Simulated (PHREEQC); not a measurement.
# Alkaline etch or developer

Make-up at 25 °C: 3.9 mmol/kgw NH3, 0.58 mmol/kgw NaAlO2 and 1.3 mmol/kgw (CH3)4NCl. Closed to the air; pH follows from the charge balance.

Model: ion-association model, wateq4f.dat, run in PHREEQC.

Question: Give the saturation index SI = log(IAP/K) of Gibbsite (Al(OH)3), Boehmite (AlOOH), Al(OH)3(a) (Al(OH)3), before anything precipitates. Which could form?

Answer: Gibbsite +0.89; Boehmite +0.42; Al(OH)3(a) -1.80. Supersaturated: Gibbsite, Boehmite. (pH 10.40.)

(CH3)4N+ isn't in the database: it is added as a free cation with an ion size of 4 Å.
